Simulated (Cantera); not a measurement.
**Reactions in the system H-Hg-O**

Cantera with NASA thermochemical tables; ideal gases at 1 bar, condensed phases pure. Values are per mole of reaction as written; species without (g) are pure solids or liquids, kept so even where they would boil at 1 bar.

2 OH(g) + Hg = H2O(g) + HgO

| T (K) | ΔH° (kJ) | ΔS° (J/K) | ΔG° (kJ) | log10 K |
|---|---|---|---|---|
| 300 | -411.3 | -184.5 | -356.0 | 61.98 |
| 573 | -412.0 | -186.6 | -305.1 | 27.81 |
| 598 | -411.9 | -186.4 | -300.4 | 26.24 |
| 623 | -411.8 | -186.2 | -295.8 | 24.80 |
| 648 | -411.7 | -186.0 | -291.1 | 23.47 |
| 673 | -411.5 | -185.8 | -286.5 | 22.24 |
| 698 | -411.4 | -185.5 | -281.8 | 21.09 |
| 723 | -411.2 | -185.3 | -277.2 | 20.03 |
